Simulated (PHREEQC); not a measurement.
PHREEQC input (ion-association model, phreeqc.dat):

```
SOLUTION 1
  temp 20
  units mol/kgw
  pH 7 charge
  Br 0.0042
  Cl 0.0059
  Na 0.0029
  Cu(2) 0.0015
END
```

Output (species under 1e-10 mol/kgw left out):

```
Initial solution 1.

-----------------------------Solution composition------------------------------

	Elements           Molality       Moles

	Br                4.200e-03   4.200e-03
	Cl                5.900e-03   5.900e-03
	Cu(2)             1.500e-03   1.500e-03
	Na                2.900e-03   2.900e-03

----------------------------Description of solution----------------------------

                                       pH  =   2.418      Charge balance
                                       pe  =   4.000
    Specific Conductance (µS/cm,  20°C)  = 2086
                        Density (g/cm³)  =   0.99875
                               Volume (L)  =   1.00196
                        Activity of water  =   1.000
                 Ionic strength (mol/kgw)  =   1.158e-02
                       Mass of water (kg)  =   1.000e+00
                 Total alkalinity (eq/kg)  =  -4.200e-03
                       Temperature (°C)  =  20.00
                  Electrical balance (eq)  =   7.282e-12
 Percent error, 100*(Cat-|An|)/(Cat+|An|)  =   0.00
                               Iterations  =   9
                                  Total H  = 1.110166e+02
                                  Total O  = 5.550622e+01

----------------------------Distribution of species----------------------------

                                               Log       Log       Log    mole V
   Species          Molality    Activity  Molality  Activity     Gamma  cm³/mol

   H+              4.200e-03   3.819e-03    -2.377    -2.418    -0.041      0.00
   H2O             5.551e+01   9.997e-01     1.744    -0.000     0.000     18.05
Br            4.200e-03
   Br-             4.200e-03   3.750e-03    -2.377    -2.426    -0.049     24.37
Cl            5.900e-03
   Cl-             5.888e-03   5.271e-03    -2.230    -2.278    -0.048     17.98
   CuCl+           1.214e-05   1.088e-05    -4.916    -4.963    -0.048      2.09
   CuCl2           2.908e-08   2.915e-08    -7.536    -7.535     0.001     24.79
Cu(2)         1.500e-03
   Cu+2            1.488e-03   9.838e-04    -2.827    -3.007    -0.180    -26.35
   CuCl+           1.214e-05   1.088e-05    -4.916    -4.963    -0.048      2.09
   CuCl2           2.908e-08   2.915e-08    -7.536    -7.535     0.001     24.79
   CuOH+           2.874e-09   2.575e-09    -8.541    -8.589    -0.048     (0)
Na            2.900e-03
   Na+             2.900e-03   2.605e-03    -2.538    -2.584    -0.047     -1.65

------------------------------Saturation indices-------------------------------

  Phase               SI** log IAP   log K(293 K,   1 atm)

  H2(g)           -12.88    -15.96   -3.09  H2
  H2O(g)           -1.63     -0.00    1.63  H2O
  Halite           -6.43     -4.86    1.57  NaCl
  O2(g)           -59.24    -62.09   -2.85  O2

**For a gas, SI = log10(fugacity). Fugacity = pressure * phi / 1 atm.
  For ideal gases, phi = 1.
```

This is a speciation only: nothing precipitates in the calculation. Rows of some solids may be left out of the saturation table. The pe isn't typed and stays at its default of 4, so the indices of metals, sulfur and redox gases mean little.
